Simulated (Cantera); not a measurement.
Cantera run, input and output.

```python
import numpy as np
import cantera as ct

gas = ct.Solution("gri30.yaml")
gas.TPX = 1623, 24000, {'C2H4': 1, 'O2': 5.66, 'N2': 31.7}
reactor = ct.IdealGasConstPressureReactor(gas, energy="on", clone=False)
net = ct.ReactorNet([reactor])
net.rtol, net.atol = 1e-08, 1e-16
show = ['C2H4', 'O2', 'HO2', 'O', 'NO', 'H2O', 'CH3']
times = np.geomspace(4e-06, 10, 16)

steps = ct.SolutionArray(gas, extra=["t"])
rows = []
print(f"{'t/s':>10s}{'T/K':>9s}{'P/Pa':>11s}" + "".join(f"{s:>11s}" for s in show))
for t in times:
    while net.time < t:
        t_next = net.step()
        steps.append(gas.state, t=t_next)
    rows.append([np.interp(t, steps.t, y) for y in (steps.T, steps.P, *steps(*show).X.T)])
    print(f"{t:10.3e}{rows[-1][0]:9.1f}{rows[-1][1]:11.4g}" + "".join(f"{x:11.3e}" for x in rows[-1][2:]))
rate = np.gradient(steps.T, steps.t)
print("integrator steps:", len(steps.t))
if steps.T.max() > steps.T[0] + 200:
    print(f"time of steepest temperature rise: {steps.t[rate.argmax()]:.4e} s")
gas.TPX = 1623, 24000, {'C2H4': 1, 'O2': 5.66, 'N2': 31.7}
gas.equilibrate("HP")
print(f"equilibrium (HP): T = {gas.T:.1f} K  " + "  ".join(f"{s} {gas[s].X[0]:.3e}" for s in show))
```

Result:

```
       t/s      T/K       P/Pa       C2H4         O2        HO2          O         NO        H2O        CH3
 4.000e-06   1623.0    2.4e+04  2.607e-02  1.475e-01  2.848e-09  3.380e-09  8.742e-17  7.341e-10  2.256e-09
 1.068e-05   1623.0    2.4e+04  2.606e-02  1.475e-01  2.654e-08  1.431e-08  1.128e-15  1.279e-08  2.431e-08
 2.852e-05   1622.9    2.4e+04  2.604e-02  1.475e-01  4.607e-07  1.425e-07  2.227e-14  3.023e-07  4.370e-07
 7.615e-05   1623.1    2.4e+04  2.565e-02  1.472e-01  1.035e-04  3.099e-05  7.431e-12  8.770e-05  1.011e-04
 2.033e-04   2037.8    2.4e+04  1.020e-16  7.632e-02  1.775e-06  1.615e-02  6.645e-06  3.806e-02  5.318e-11
 5.429e-04   2081.8    2.4e+04  1.534e-28  6.908e-02  1.634e-06  1.924e-02  3.043e-05  3.558e-02  7.688e-18
 1.450e-03   2153.4    2.4e+04  8.964e-29  6.919e-02  1.438e-06  1.577e-02  1.106e-04  3.792e-02  4.676e-18
 3.870e-03   2260.4    2.4e+04  3.331e-29  6.915e-02  1.358e-06  1.058e-02  3.932e-04  4.149e-02  2.432e-18
 1.033e-02   2360.3    2.4e+04  8.615e-30  6.855e-02  1.809e-06  5.902e-03  1.277e-03  4.494e-02  1.354e-18
 2.759e-02   2389.5    2.4e+04  4.746e-30  6.747e-02  2.140e-06  4.437e-03  3.280e-03  4.613e-02  1.063e-18
 7.368e-02   2385.1    2.4e+04  4.376e-30  6.577e-02  2.082e-06  4.226e-03  6.805e-03  4.628e-02  1.005e-18
 1.967e-01   2380.7    2.4e+04  4.113e-30  6.432e-02  2.026e-06  4.071e-03  9.845e-03  4.640e-02  9.609e-19
 5.253e-01   2379.9    2.4e+04  4.068e-30  6.406e-02  2.016e-06  4.044e-03  1.037e-02  4.642e-02  9.532e-19
 1.403e+00   2379.9    2.4e+04  4.068e-30  6.406e-02  2.016e-06  4.044e-03  1.038e-02  4.642e-02  9.532e-19
 3.745e+00   2379.9    2.4e+04  4.068e-30  6.406e-02  2.016e-06  4.044e-03  1.038e-02  4.642e-02  9.532e-19
 1.000e+01   2379.9    2.4e+04  4.068e-30  6.406e-02  2.016e-06  4.044e-03  1.038e-02  4.642e-02  9.532e-19
integrator steps: 1618
time of steepest temperature rise: 1.3068e-04 s
equilibrium (HP): T = 2379.9 K  C2H4 5.136e-30  O2 6.406e-02  HO2 2.016e-06  O 4.044e-03  NO 1.038e-02  H2O 4.642e-02  CH3 1.445e-18
```

Detailed kinetics in Cantera: GRI-Mech 3.0 (53 species, 325 reactions). GRI-Mech 3.0 was tuned for natural gas; its chemistry of ethylene as a main component is partial and can be far from experiment.
